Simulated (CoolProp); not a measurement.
R1234yf at 293.15 K and 0.284 MPa flows at 0.24 m/s in a round tube of 25 mm bore and 0.25 µm roughness, fully developed (64/Re and Nu = 3.66 if laminar; Colebrook and Gnielinski if turbulent). Each further row changes one setting.

Values from CoolProp's reference Helmholtz-energy equation of state, Lemmon 2022.

```tsv
case	Reynolds number	Darcy friction factor	pressure drop (Pa/m)	heat-transfer coefficient (W/(m² K))	mass flow (kg/h)
as stated	7020	0.0340	0.559	12.7	6.05
velocity 0.48 m/s	14000	0.0283	1.86	22.7	12.1
diameter 50 mm	14000	0.0283	0.232	11.3	24.2
```

Viscosity comes from a separate model (Bell 2016), an estimate that may be off by 10 % or more. Thermal conductivity comes from a separate model (Perkins 2011).
